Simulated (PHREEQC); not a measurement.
Part of a PHREEQC output (ion-association model, phreeqc.dat) (species under 1e-09 mol/kgw left out):

```
Initial solution 1.

-----------------------------Solution composition------------------------------

	Elements           Molality       Moles

	Cl                2.700e-01   2.700e-01
	Cu(2)             1.300e-01   1.300e-01
	S(6)              1.200e-01   1.200e-01

----------------------------Description of solution----------------------------

                                       pH  =   0.932      Charge balance
                                       pe  =   4.000
    Specific Conductance (µS/cm,  58°C)  = 109062
                        Density (g/cm³)  =   1.00669
                               Volume (L)  =   1.02277
                        Activity of water  =   0.990
                 Ionic strength (mol/kgw)  =   4.286e-01
                       Mass of water (kg)  =   1.000e+00
                 Total alkalinity (eq/kg)  =  -2.500e-01
                       Temperature (°C)  =  58.00
                  Electrical balance (eq)  =   3.694e-14
 Percent error, 100*(Cat-|An|)/(Cat+|An|)  =   0.00
                               Iterations  =  12
                                  Total H  = 1.112624e+02
                                  Total O  = 5.598622e+01

----------------------------Distribution of species----------------------------

                                               Log       Log       Log    mole V
   Species          Molality    Activity  Molality  Activity     Gamma  cm³/mol

   H+              1.542e-01   1.170e-01    -0.812    -0.932    -0.120      0.00
   H2O             5.551e+01   9.896e-01     1.744    -0.005     0.000     18.31
Cl            2.700e-01
   Cl-             2.202e-01   1.418e-01    -0.657    -0.848    -0.191     18.85
   CuCl+           4.431e-02   2.862e-02    -1.353    -1.543    -0.190     -3.89
   CuCl2           2.724e-03   3.006e-03    -2.565    -2.522     0.043     56.97
   CuCl3-          3.965e-06   2.561e-06    -5.402    -5.592    -0.190     (0)
   CuCl4-2         1.733e-08   3.622e-09    -7.761    -8.441    -0.680     (0)
Cu(2)         1.300e-01
   Cu+2            7.222e-02   1.750e-02    -1.141    -1.757    -0.616    -25.88
   CuCl+           4.431e-02   2.862e-02    -1.353    -1.543    -0.190     -3.89
   CuSO4           1.074e-02   1.185e-02    -1.969    -1.926     0.043     15.88
   CuCl2           2.724e-03   3.006e-03    -2.565    -2.522     0.043     56.97
   CuCl3-          3.965e-06   2.561e-06    -5.402    -5.592    -0.190     (0)
   CuCl4-2         1.733e-08   3.622e-09    -7.761    -8.441    -0.680     (0)
   CuOH+           2.292e-09   1.480e-09    -8.640    -8.830    -0.190     (0)
S(6)          1.200e-01
   HSO4-           9.582e-02   6.859e-02    -1.019    -1.164    -0.145     42.10
   SO4-2           1.345e-02   2.701e-03    -1.871    -2.568    -0.697     19.25
   CuSO4           1.074e-02   1.185e-02    -1.969    -1.926     0.043     15.88

------------------------------Saturation indices-------------------------------

  Phase               SI** log IAP   log K(331 K,   1 atm)

  H2(g)           -10.00    -13.14   -3.14  H2
  H2O(g)           -0.75     -0.00    0.75  H2O
  O2(g)           -53.46    -56.52   -3.06  O2

**For a gas, SI = log10(fugacity). Fugacity = pressure * phi / 1 atm.
  For ideal gases, phi = 1.
```

Q: What share of the S does its main species hold, and what mean charge does dissolved S carry?

A: HSO4- holds 80 % of the S; over all its species the charge per S is -1.02.

No solid was allowed to form. Away from 25 °C the constants follow the database's enthalpies or fits; those with neither stay at their 25 °C values. Rows of some solids may be left out of the saturation table. The pe isn't typed and stays at its default of 4, so the indices of metals, sulfur and redox gases mean little. The printed conductance leaves out ions that have no diffusion coefficient in the database. Solids whose constants lack an enthalpy keep their 25 °C log K in the table.
